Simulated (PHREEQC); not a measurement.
A made-up water analysis in mmol/kgw, 25 °C, pH 6.38, pe 2.5: Na 0.0891; K 0.0135; Ca 0.00663; Mg 0.0166; Cl 0.000178; S(6) 0.00799; Alkalinity (meq/kgw) 0.138; Si 3.12e-05; B 0.000417; Sr 0.00131.

Na is adjusted to close the charge balance.
Valence states are taken as typed.

Computed with PHREEQC (ion-association model, phreeqc.dat).

Each row changes one thing in this solution. This is a speciation only: nothing precipitates in the calculation.

```
case                                             HCO3- (mol/kgw)  CO2 (mol/kgw)  MgSO4 (mol/kgw)  MgHCO3+ (mol/kgw)  CO3-2 (mol/kgw)  CaHCO3+ (mol/kgw)  SI of Quartz (SiO2)  SI of Celestite (SrSO4)
-----------------------------------------------  ---------------  -------------  ---------------  -----------------  ---------------  -----------------  -------------------  -----------------------
as made                                                 0.000138       0.000128          2.72e-8            2.52e-8          1.63e-8            1.10e-8                -3.53                    -4.38
pH from 6.38 to 5.88 at the same alkalinity             0.000139       0.000406          2.72e-8            2.53e-8                ?            1.10e-8                -3.53                    -4.38
all concentrations times 4 at the same typed pH                ?       0.000501          3.79e-7            3.75e-7          6.80e-8                  ?                -2.92                    -3.24
Ca from 0.00663 to 0.0133 mmol/kgw                      0.000138       0.000128          2.71e-8            2.51e-8          1.63e-8            2.20e-8                -3.53                    -4.38
Mg from 0.0166 to 0.0332 mmol/kgw                       0.000138       0.000128          5.39e-8            5.02e-8          1.63e-8            1.09e-8                -3.53                    -4.38
```

What belongs in the gaps?


- pH from 6.38 to 5.88 at the same alkalinity, CO3-2 (mol/kgw): 5.19e-9
- all concentrations times 4 at the same typed pH, HCO3- (mol/kgw): 0.000552
- all concentrations times 4 at the same typed pH, CaHCO3+ (mol/kgw): 1.63e-7
